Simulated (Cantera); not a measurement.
# Dilute partial oxidation

An isothermal, constant-pressure homogeneous reactor starts with C₂H₆ : O₂ : N₂ = 0.012 : 0.0079 : 1 (molar parts), equivalence ratio 5.3, at 1425 K and 10.0 bar.

Detailed kinetics in Cantera: GRI-Mech 3.0 (53 species, 325 reactions). GRI-Mech 3.0 stops at C3 and has no aromatics, soot or wall deposition, so with more carbon than oxygen in the feed, carbon stays in small species such as C2H2 where larger ones or solid carbon would form.

```
t (s)       x C₂H₆      x O₂      x NO     x HO₂     x CH₂   x CH₂CO     x CH₄
--------  --------  --------  --------  --------  --------  --------  --------
0.000100   0.00603   0.00672  6.91e-10   1.94e-5   6.90e-8  0.000145  0.000552
0.000410  0.000280   0.00215   1.06e-8   3.97e-6   1.87e-7  0.000614   0.00215
0.00168    4.43e-5  0.000556   8.16e-9   5.03e-7   2.92e-8  0.000223   0.00282
0.00690    1.14e-5  0.000153   5.70e-9   7.08e-8   4.28e-9   4.24e-5   0.00307
0.0283     2.89e-6   3.22e-5   4.22e-9   7.18e-9  4.25e-10   4.39e-6   0.00315
0.116      1.51e-6   1.60e-6   2.48e-9  2.51e-10  4.35e-11   4.02e-7   0.00316
0.476      1.45e-6  3.57e-11  3.89e-10    <1e-12  2.96e-11   2.56e-7   0.00317
1.95       1.46e-6    <1e-12  7.57e-12    <1e-12  2.80e-11   2.35e-7   0.00318
8.00       1.49e-6    <1e-12  7.25e-12    <1e-12  2.54e-11   2.02e-7   0.00327
```
x: mole fraction; the columns are a selection and need not sum to one.

Equilibrium at this temperature and pressure: C₂H₆ 1.45e-7, O₂ <1e-12, NO <1e-12, HO₂ <1e-12, CH₂ 3.21e-12, CH₂CO 6.80e-9, CH₄ 0.00129 (gas phase only).
